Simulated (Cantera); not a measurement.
An isothermal, constant-pressure homogeneous reactor starts with C2H6 : O2 : N2 = 0.0098 : 0.012 : 0.23 (molar parts), equivalence ratio 2.9, at 1275 K and 12800 Torr.

Detailed kinetics in Cantera: GRI-Mech 3.0 (53 species, 325 reactions). The pressure lies above the range GRI-Mech 3.0 was tuned for (to about 10 atm). The temperature is held fixed by assumption; the heat of reaction is taken as removed at once.

x: mole fraction; the columns are a selection and need not sum to one.

```json
[
 {"t (s)": "2.00e-5", "x C2H6": "0.0389", "x O2": "0.0476", "x N2O": "6.77e-11", "x O": "1.38e-9", "x C2H": "<1e-12"},
 {"t (s)": "7.96e-5", "x C2H6": "0.0385", "x O2": "0.0475", "x N2O": "(withheld)", "x O": "4.04e-9", "x C2H": "<1e-12"},
 {"t (s)": "0.000317", "x C2H6": "0.0288", "x O2": "0.0430", "x N2O": "(withheld)", "x O": "1.12e-7", "x C2H": "7.80e-12"},
 {"t (s)": "0.00126", "x C2H6": "0.000800", "x O2": "0.000974", "x N2O": "(withheld)", "x O": "1.97e-8", "x C2H": "4.02e-11"},
 {"t (s)": "0.00502", "x C2H6": "0.000423", "x O2": "9.18e-5", "x N2O": "(withheld)", "x O": "5.45e-10", "x C2H": "1.05e-11"},
 {"t (s)": "0.0200", "x C2H6": "0.000271", "x O2": "3.71e-6", "x N2O": "(withheld)", "x O": "1.05e-11", "x C2H": "7.06e-12"},
 {"t (s)": "0.0796", "x C2H6": "0.000214", "x O2": "1.97e-9", "x N2O": "(withheld)", "x O": "<1e-12", "x C2H": "7.27e-12"},
 {"t (s)": "0.317", "x C2H6": "0.000184", "x O2": "<1e-12", "x N2O": "3.92e-10", "x O": "<1e-12", "x C2H": "6.87e-12"},
 {"t (s)": "1.26", "x C2H6": "0.000145", "x O2": "<1e-12", "x N2O": "<1e-12", "x O": "<1e-12", "x C2H": "4.66e-12"},
 {"t (s)": "5.02", "x C2H6": "9.32e-5", "x O2": "<1e-12", "x N2O": "<1e-12", "x O": "<1e-12", "x C2H": "2.28e-12"},
 {"t (s)": "20.0", "x C2H6": "5.40e-5", "x O2": "<1e-12", "x N2O": "<1e-12", "x O": "<1e-12", "x C2H": "<1e-12"}
]
```

Some entries are withheld; supply them.


- 7.96e-5, x N2O: 1.37e-9
- 0.000317, x N2O: 1.91e-8
- 0.00126, x N2O: 5.90e-8
- 0.00502, x N2O: 5.41e-8
- 0.0200, x N2O: 4.09e-8
- 0.0796, x N2O: 1.55e-8
